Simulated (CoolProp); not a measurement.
A single-stage vapour-compression cycle with R1234yf: evaporating at 252.15 K (dew point), condensing at 288.15 K (bubble point), superheat 0 K, subcooling 5 K, compressor efficiency 0.75, no pressure losses. Each further row changes one setting.

The numbers come from the reference Helmholtz-energy equation of state, Lemmon 2022 in CoolProp.

```tsv
case	cooling COP	pressure ratio	discharge temperature (K)	refrigerating effect (kJ/kg)	volumetric capacity (kJ/m³)
as stated	4.57	3.52	294.4	136	1140
evaporating temperature 257.15 K	5.55	2.89	293.2	140	1410
condensing temperature 283.15 K	5.47	3.02	289.0	143	1200
subcooling 10 K	4.80	3.52	294.4	143	1200
superheat 10 K	4.62	3.52	304.6	145	1160
compressor efficiency 0.65	3.96	3.52	299.1	136	1140
```
